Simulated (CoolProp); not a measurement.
A simple Rankine cycle with isopentane: condensing at 288.15 K, boiler at 1.69 MPa, turbine inlet 419.4 K, turbine efficiency 0.7, pump efficiency 0.7, no recuperator. Each further row changes one setting.

Values from CoolProp's reference Helmholtz-energy equation of state, Lemmon 2006. It is a short technical equation, of lower accuracy than the large ones.

```csv
case,thermal efficiency (%),net work (kJ/kg),heat in (kJ/kg),turbine exit temperature (K),volume ratio over the turbine
as stated,15.3,?,551,352.2,32.0
turbine inlet 439.4 K,15.2,?,605,?,29.8
condensing temperature 280.15 K,16.3,92.4,568,347.5,43.5
boiler pressure 1.18 MPa,?,80.7,573,365.3,19.7
turbine efficiency 0.6,?,?,551,358.7,32.6
```

Problem. Some entries are withheld; supply them.

Solution. 
- as stated, net work (kJ/kg): 84.2
- turbine inlet 439.4 K, net work (kJ/kg): 91.8
- turbine inlet 439.4 K, turbine exit temperature (K): 376.0
- boiler pressure 1.18 MPa, thermal efficiency (%): 14.1
- turbine efficiency 0.6, thermal efficiency (%): 13.0
- turbine efficiency 0.6, net work (kJ/kg): 71.6
